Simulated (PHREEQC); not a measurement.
0.92 mol of Quartz (SiO2) reacts with 1 kg of water at 25 °C by the database's rate law, with 40 m² per mol, salt factor 1. O2 is buffered at 0.21 atm. CO2 is held at log p = -2.5 (atm). Nothing may precipitate in this run.

The numbers come from PHREEQC with the ion-association model, phreeqc.dat.

| time (s) | pH | dissolved Si (mol/kgw) | SI of Quartz |
|---|---|---|---|
| 100000 | 5.16 | 7.47e-8 | -3.15 |
| 251000 | 5.16 | 1.87e-7 | -2.75 |
| 398000 | 5.16 | ? | -2.55 |
| 1000000 | 5.16 | ? | -2.15 |
| 2510000 | 5.16 | 1.86e-6 | -1.75 |
| 3980000 | 5.16 | 2.93e-6 | -1.55 |
| 1.00e7 | 5.16 | ? | -1.16 |
| 2.51e7 | 5.16 | 1.72e-5 | -0.78 |
| 3.98e7 | 5.16 | 2.59e-5 | -0.61 |
| 1.00e8 | 5.16 | 5.34e-5 | -0.29 |

Question: Fill in the missing entries.

Answer: 
- 398000, dissolved Si (mol/kgw): 2.97e-7
- 1000000, dissolved Si (mol/kgw): 7.45e-7
- 1.00e7, dissolved Si (mol/kgw): 7.21e-6

Species that the database lacks are ignored.
